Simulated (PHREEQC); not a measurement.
Dissolve 0.0015 mol H2SO4, 0.25 mol Fe(NO3)3 and 0.057 mol CuSO4 per kg of water at 25 °C. Closed to the air; pH follows from the charge balance.

All values are PHREEQC results (ion-association model, wateq4f.dat), not measurements.

Give the saturation index SI = log(IAP/K) of Fe(OH)3(a) (Fe(OH)3), Hematite (Fe2O3), Chalcanthite (CuSO4:5H2O), Goethite (FeOOH), before anything precipitates. Which could form?

Fe(OH)3(a) -1.82; Hematite +10.18; Chalcanthite -2.92; Goethite +4.08. Supersaturated: Hematite, Goethite. (pH 1.69.)

The ionic strength is past about 0.7 mol/kgw, beyond the range of this activity model, so the values are rough.
